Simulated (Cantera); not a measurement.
Feed: 1 mol (CH₃)₂SiCl₂, 0.0087 mol C₂H₄, 2 mol H₂.

Cantera equilibrium calculation (NASA polynomials, part measured and part estimated; ideal gas, pure solids and liquids). Candidate condensed phases: C, C₆H₆, C₇H₈, C₈H₁₈, Si, SiC; 109 gas species. The feed counts by its element totals alone. The tables' values for SiCl₃ are old estimates. The numbers say what is thermodynamically allowed, not how fast it happens.

Stable condensed phases, one row left out:

```
T in K \ P in Pa
            100    220    460   1000   2200   4600  10000  22000  46000 100000
   2375       A      A      B      B      B      B      B      B      B      B
   2350       A      A      B      B      B      B      B      B      B      B
   2325       A      A      B      B      B      B      B      B      B      B
   2300       A      B      B      B      B      B      B      B      B      B
   2250       B      B      B      B      B      B      B      B      B      B
   2225       B      B      B      B      B      B      B      B      B      B
   2200       B      B      B      B      B      B      B      B      B      B
   2175       B      B      B      B      B      B      B      B      B      B
   2150       B      B      B      B      B      B      B      B      B      B
   2125       B      B      B      B      B      B      B      B      B      B
   2100       B      B      B      B      B      B      B      B      B      B
```

A: C; B: C + SiC.

Q: Give the row for 2275 K.

A: 100: C; 220: C + SiC; 460: C + SiC; 1000: C + SiC; 2200: C + SiC; 4600: C + SiC; 10000: C + SiC; 22000: C + SiC; 46000: C + SiC; 100000: C + SiC.
